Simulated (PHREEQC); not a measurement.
0.41 g of hydrous ferric oxide (600 m²/g; 0.2 weak and 0.005 strong sites per Fe, Dzombak-Morel constants, diffuse double layer) in 1 kg of water with 0.1 mol/kgw of an inert sodium salt and 0.00011 mol/kgw Ag2SO4, 0.00021 mol/kgw CaCl2 and 9.5e-06 mol/kgw Na2SO4, at 25 °C; the pH is set by adding NaOH or the inert anion's acid. Oxygen alone is held at its pressure in air (log pO2 = -0.68). CO2 from the air is kept out. No solid was allowed to form.

Base run: PHREEQC, ion-association model, wateq4f.dat. Each further column changes one thing. The table gives Ag sorbed (%).

```
pH   base  no electrostatic term (-no_edl)  background salt from 0.1 to 0.01 mol/kgw  oxide from 0.41 to 2 g/kgw  0.00087 mol/kgw CuCl2 added
---  ----  -------------------------------  ----------------------------------------  --------------------------  ---------------------------
4     0.0                              0.0                                       0.1                         0.1                          0.0
4.5   0.1                              0.0                                       0.3                         0.9                          0.0
5     0.7                              0.0                                       1.1                         4.1                          0.0
5.5   2.5                              0.1                                       3.2                        12.8                          0.0
6     5.9                              0.8                                       6.3                        26.6                          0.0
6.5   9.0                              3.6                                       9.2                        39.8                          0.1
7.5  15.3                             13.3                                      15.5                        59.5                          0.3
8    24.3                             24.1                                      24.7                        72.3                          1.0
8.5  41.4                             40.4                                      41.7                        85.4                          2.9
9    61.6                             54.7                                      61.6                        94.1                          7.7
9.5  77.3                             62.3                                      78.1                        97.9                         17.7
10   87.6                             65.3                                      89.5                        99.3                         34.0
```

In at least one series the solution becomes supersaturated in solids that the run did not let form, among them Cerargyrite. The database's constant for dissolved Cu(OH)2 is higher than later reviews accept.
